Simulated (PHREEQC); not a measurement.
A solution holds 0.0033 mol HBr, 0.00024 mol AlCl3 and 3.1e-05 mol KCl per kg of water, at 25 °C. Closed to the air; pH follows from the charge balance.

Equilibrium calculation in PHREEQC: ion-association model, wateq4f.dat.

Task: Give the saturation index SI = log(IAP/K) of Gibbsite (Al(OH)3), Boehmite (AlOOH), before anything precipitates. Which could form?

Result: Gibbsite -4.46; Boehmite -4.94. All of them are undersaturated. (pH 2.51.)
